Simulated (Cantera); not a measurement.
Thermodynamics of fluorocarbon and chlorocarbon gases, feed CCl4 + CH4 + H2

Input: 1 mol CCl4, 0.44 mol CH4, 0.067 mol H2, held at 3100 Pa.

Equilibrium computed with Cantera from the NASA thermochemical tables; the gas is ideal and each condensed phase is pure. Candidate condensed phases: C, C6H6, C7H8, C8H18; 91 gas species. Kinetics and transport are ignored.

From 1800 K to 2250 K the condensed part is C(graphite). The main C-bearing gas is C2Cl2 at 1800 K and C2HCl at 2250 K.

```tsv
T (K)	x Cl	x HCl	x Cl2	x H	x H2	x C2HCl	n C(graphite)
1800	0.439	0.502	0.0597	3.62e-6	3.17e-6	2.08e-7	1.44
1850	0.464	0.494	0.0423	7.56e-6	6.11e-6	3.55e-7	1.44
1900	0.483	0.487	0.0297	1.55e-5	1.18e-5	5.91e-7	1.44
1950	0.496	0.483	0.0207	3.10e-5	2.26e-5	9.62e-7	1.44
2000	0.505	0.480	0.0145	6.04e-5	4.28e-5	1.53e-6	1.44
2050	0.512	0.478	0.0103	0.000115	7.94e-5	2.39e-6	1.44
2100	0.516	0.476	0.00732	0.000213	0.000144	3.64e-6	1.44
2150	0.519	0.475	0.00528	0.000384	0.000257	5.44e-6	1.44
2200	0.522	0.473	0.00385	0.000675	0.000446	7.99e-6	1.44
2250	0.524	0.471	0.00285	0.00116	0.000754	1.15e-5	1.44
```
x: gas mole fraction; n: condensed amount in mol.
